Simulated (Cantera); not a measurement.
A closed system holds: 1 mol SiC, 1.9 mol CO2, 12 mol N2, at 10000 Pa.

Equilibrium computed with Cantera from the NASA thermochemical tables; the gas is ideal and each condensed phase is pure. Candidate condensed phases: C, Si, SiC, SiO2, Si2N2O, Si3N4; 34 gas species. N2 is the only nitrogen source here; it is nearly inert below about 1500 K, so the nitride shown seldom forms there in practice. Mutual solubility and eutectic melting of coexisting phases are not modelled. The tables hold silica as quartz up to 1696 K and as liquid above; real silica turns to tridymite and cristobalite and melts near 1996 K. Equilibrium is a limit: real reactors are often held back by kinetics, nucleation or transport.

**Question.** Which condensed phases are stable at each of these points (T (K)): 1023, 1123, 1223, 1323, 1423, 1523, 1623, 1723, 1823, 1923, 2023, 2123, 2223?

**Answer.** 
| T (K) | condensed phases | Si condensed (%) |
|---|---|---|
| 1023 | C(graphite) + SiO2(β-quartz) | 100.0 |
| 1123 | C(graphite) + SiO2(β-quartz) | 100.0 |
| 1223 | C(graphite) + SiO2(β-quartz) | 100.0 |
| 1323 | SiO2(β-quartz) + Si2N2O(s) | 100.0 |
| 1423 | SiO2(β-quartz) + Si2N2O(s) | 100.0 |
| 1523 | SiO2(β-quartz) + Si2N2O(s) | 99.9 |
| 1623 | SiO2(β-quartz) + Si2N2O(s) | 98.4 |
| 1723 | SiO2(condensed) + Si2N2O(s) | 86.5 |
| 1823 | Si2N2O(s) | 20.1 |
| 1923 | SiC(s) + Si2N2O(s) | 8.7 |
| 2023 | SiC(s) | 4.8 |
| 2123 | SiC(s) | 4.3 |
| 2223 | SiC(s) | 2.4 |

From 1023 K to 1223 K the condensed part is C(graphite) + SiO2(β-quartz). From 1323 K to 1623 K the condensed part is SiO2(β-quartz) + Si2N2O(s). At 1723 K the condensed part is SiO2(condensed) + Si2N2O(s). At 1823 K the condensed part is Si2N2O(s). At 1923 K the condensed part is SiC(s) + Si2N2O(s). From 2023 K to 2223 K the condensed part is SiC(s).
